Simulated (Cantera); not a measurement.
A Cantera script and its output.

```python
import numpy as np
import cantera as ct

gas = ct.Solution("gri30.yaml")


def delay(T, t_max=10):
    gas.TPX = T, 41000, {'C2H4': 1, 'O2': 4.29, 'N2': 11.1}
    reactor = ct.IdealGasReactor(gas, clone=False)
    net = ct.ReactorNet([reactor])
    net.rtol, net.atol = 1e-8, 1e-16
    while net.time < t_max:
        t_old, T_old = net.time, reactor.T
        net.step()
        if reactor.T > T + 400:  # ignition: a rise of 400 K
            return t_old + (T + 400 - T_old) / (reactor.T - T_old) * (net.time - t_old)
    return np.nan


taus = []
for T in [1125, 1200, 1275, 1350, 1425]:
    taus.append(delay(T))
    print(f"T0 = {T:6g} K   tau = {taus[-1]:.4e} s")

# d ln(tau) / d ln(k), from doubling and halving each rate constant
T, sens = 1200, []
for i in range(gas.n_reactions):
    gas.set_multiplier(2.0, i)
    up = delay(T)
    gas.set_multiplier(0.5, i)
    down = delay(T)
    gas.set_multiplier(1.0, i)
    sens.append((np.log(up / down) / np.log(4.0), gas.reaction(i).equation))
sens.sort(key=lambda x: -abs(x[0]))
print(f"sensitivities at {T} K")
for s, eq in sens[:10]:
    print(f"{s:8.3f}  {eq}")
```

It prints:

```
T0 =   1125 K   tau = 1.4330e-03 s
T0 =   1200 K   tau = 4.0743e-04 s
T0 =   1275 K   tau = 2.0769e-04 s
T0 =   1350 K   tau = 1.2891e-04 s
T0 =   1425 K   tau = 8.8155e-05 s
sensitivities at 1200 K
  -1.137  C2H3 + O2 <=> CH2CHO + O
  -1.103  C2H4 + O <=> CH2CHO + H
   1.050  C2H4 + O <=> CH3 + HCO
   1.012  C2H3 + O2 <=> CH2O + HCO
  -0.859  H + O2 <=> O + OH
   0.266  C2H4 + H (+M) <=> C2H5 (+M)
  -0.197  C2H4 + OH <=> C2H3 + H2O
  -0.181  CH2CO + H (+M) <=> CH2CHO (+M)
  -0.120  HCO + M <=> CO + H + M
   0.116  HCO + O2 <=> CO + HO2
```

Model: GRI-Mech 3.0 (53 species, 325 reactions), integrated in Cantera. GRI-Mech 3.0 was tuned for natural gas; its chemistry of ethylene as a main component is partial and can be far from experiment.
